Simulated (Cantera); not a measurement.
An adiabatic, constant-pressure homogeneous reactor starts with C2H4 : O2 : N2 = 1 : 3.75 : 14.1 (molar parts), at 1125 K and 100000 Pa. Integrator tolerance rtol = 1e-08.

Computed with Cantera and GRI-Mech 3.0 (53 species, 325 reactions). GRI-Mech 3.0 was tuned for natural gas; its chemistry of ethylene as a main component is partial and can be far from experiment.

Question: What does this change do: initial temperature 1125 to 1325 K?

Answer: 
```
quantity                                                              before                                      after
---------------------------------  -----------------------------------------  -----------------------------------------
time of steepest temperature rise                                    2.83 ms                                    94.1 µs
temperature at 0.100 s                                                2583 K                                     2665 K
equilibrium temperature                                               2583 K                                     2665 K
x(C2H4) at 0.100 s                     <1e-12 (gas-phase equilibrium <1e-12)      <1e-12 (gas-phase equilibrium <1e-12)
x(O2) at 0.100 s                       0.0419 (gas-phase equilibrium 0.0419)      0.0435 (gas-phase equilibrium 0.0435)
x(NO) at 0.100 s                       0.0114 (gas-phase equilibrium 0.0114)      0.0132 (gas-phase equilibrium 0.0132)
x(CH3) at 0.100 s                      <1e-12 (gas-phase equilibrium <1e-12)      <1e-12 (gas-phase equilibrium <1e-12)
x(CH2O) at 0.100 s                 3.63e-11 (gas-phase equilibrium 3.63e-11)  6.41e-11 (gas-phase equilibrium 6.41e-11)
x(OH) at 0.100 s                       0.0120 (gas-phase equilibrium 0.0120)      0.0149 (gas-phase equilibrium 0.0149)
```

Question: What does this change do: 0.13 parts H2O added?

Answer: 
| quantity | before | after |
|---|---|---|
| time of steepest temperature rise | 2.83 ms | 2.55 ms |
| temperature at 0.100 s | 2583 K | 2575 K |
| equilibrium temperature | 2583 K | 2575 K |
| x(C2H4) at 0.100 s | <1e-12 (gas-phase equilibrium <1e-12) | <1e-12 (gas-phase equilibrium <1e-12) |
| x(O2) at 0.100 s | 0.0419 (gas-phase equilibrium 0.0419) | 0.0415 (gas-phase equilibrium 0.0415) |
| x(NO) at 0.100 s | 0.0114 (gas-phase equilibrium 0.0114) | 0.0112 (gas-phase equilibrium 0.0112) |
| x(CH3) at 0.100 s | <1e-12 (gas-phase equilibrium <1e-12) | <1e-12 (gas-phase equilibrium <1e-12) |
| x(CH2O) at 0.100 s | 3.63e-11 (gas-phase equilibrium 3.63e-11) | 3.61e-11 (gas-phase equilibrium 3.61e-11) |
| x(OH) at 0.100 s | 0.0120 (gas-phase equilibrium 0.0120) | 0.0121 (gas-phase equilibrium 0.0121) |
